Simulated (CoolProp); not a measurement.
Isopentane at 293.15 K and 0.448 MPa is throttled through a valve to 0.251 MPa with no heat exchange. Each further row changes one setting.

Computed with CoolProp (reference Helmholtz-energy equation of state, Lemmon 2006). It is a short technical equation, of lower accuracy than the large ones.

```csv
case,temperature change (K),final phase,final density (kg/m³)
as stated,+0.1,liquid,620
outlet pressure 0.0753 MPa,-0.5,"two-phase, vapour fraction 0.004",299
outlet pressure 0.326 MPa,+0.0,liquid,620
```
